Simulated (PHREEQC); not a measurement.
24 g of hydrous ferric oxide (600 m²/g; 0.2 weak and 0.005 strong sites per Fe, Dzombak-Morel constants, diffuse double layer) in 1 kg of water with 0.3 mol/kgw of an inert sodium salt and 0.02 mol PbCl2, 0.0011 mol Ag2SO4 and 1.2e-05 mol BaCl2, at 25 °C; the pH is set by adding NaOH or the inert anion's acid. O2 is buffered at 0.21 atm. The system is closed to CO2. Precipitation was switched off in this run.

Model: ion-association model, wateq4f.dat, run in PHREEQC.

| pH | Pb sorbed (%) | S sorbed (%) | Ag sorbed (%) |
|---|---|---|---|
| 4 | 15.7 | 99.5 | 0.0 |
| 4.5 | 49.3 | 99.4 | 0.0 |
| 5 | 86.1 | 99.2 | 0.0 |
| 5.5 | 97.7 | 98.8 | 0.0 |
| 6 | 99.6 | 97.4 | 0.1 |
| 6.5 | 99.9 | 94.1 | 0.2 |
| 7 | 100.0 | 85.6 | 0.6 |
| 7.5 | 100.0 | 65.4 | 1.9 |
| 8 | 100.0 | 33.0 | 5.2 |
| 8.5 | 100.0 | 9.5 | 12.5 |
| 9 | 100.0 | 1.9 | 26.0 |
| 9.5 | 100.0 | 0.4 | 44.5 |
| 10 | 100.0 | 0.1 | 62.0 |

Along this series the solution becomes supersaturated in solids that the run did not let form, among them Barite, Cerargyrite. Complexes and solids missing from the database can't appear.
